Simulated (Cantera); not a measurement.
Feed: 1 mol Cu2O, 4.1 mol CO, 2.3 mol N2, 2.8 mol C, equilibrated at 0.0720 bar.

Equilibrium computed with Cantera from the NASA thermochemical tables; the gas is ideal and each condensed phase is pure. Candidate condensed phases: C, Cu, CuO, Cu2O; 27 gas species. The numbers say what is thermodynamically allowed, not how fast it happens.

Which condensed phases are stable at each of these points (T (K)): 1073, 1173, 1273, 1373, 1473, 1573, 1673, 1773?


```csv
T (K),condensed phases,Cu condensed (%)
1073,C(graphite) + Cu(s),100.0
1173,C(graphite) + Cu(s),100.0
1273,C(graphite) + Cu(s),100.0
1373,C(graphite) + Cu(l),100.0
1473,C(graphite) + Cu(l),100.0
1573,C(graphite) + Cu(l),99.9
1673,C(graphite) + Cu(l),99.4
1773,C(graphite) + Cu(l),98.0
```

From 1073 K to 1273 K the condensed part is C(graphite) + Cu(s). From 1373 K to 1773 K the condensed part is C(graphite) + Cu(l).
